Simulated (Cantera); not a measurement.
Source: NASA polynomial tables (part measured, part estimated), evaluated in Cantera. Values are per mole of reaction as written; species without (g) are pure solids or liquids, kept so even where they would boil at 1 bar.

O₂(g) + 4 Ti₂O₃ → 2 Ti₄O₇, with ΔH° = -725.9 kJ and ΔS° = -117.8 J/K at 300 K.

Q: How far is the shortcut ΔG° ≈ ΔH°(300 K) − T·ΔS°(300 K) from the full temperature-dependent value at 1375, 1475, 1575, 1675, 1775, 1875, 1975, 2075, 2175, 2275 K?

A: 
```tsv
T (K)	shortcut (kJ)	full (kJ)	difference (kJ)	difference in log10 K	condensed phases
1375	-564.0	-528.3	-35.7	1.36	Ti₂O₃(s), Ti₄O₇(s)
1475	-552.2	-511.1	-41.0	1.45	Ti₂O₃(s), Ti₄O₇(s)
1575	-540.4	-493.9	-46.5	1.54	Ti₂O₃(s), Ti₄O₇(s)
1675	-528.6	-476.5	-52.1	1.63	Ti₂O₃(s), Ti₄O₇(s)
1775	-516.9	-459.0	-57.9	1.70	Ti₂O₃(s), Ti₄O₇(s)
1875	-505.1	-441.3	-63.7	1.78	Ti₂O₃(s), Ti₄O₇(s)
1975	-493.3	-429.4	-63.9	1.69	Ti₂O₃(s), Ti₄O₇(l)
2075	-481.5	-435.2	-46.4	1.17	Ti₂O₃(s), Ti₄O₇(l)
2175	-469.7	-429.4	-40.3	0.97	Ti₂O₃(l), Ti₄O₇(l)
2275	-458.0	-416.1	-41.9	0.96	Ti₂O₃(l), Ti₄O₇(l)
```
The shortcut ignores heat capacities and the phase changes listed.
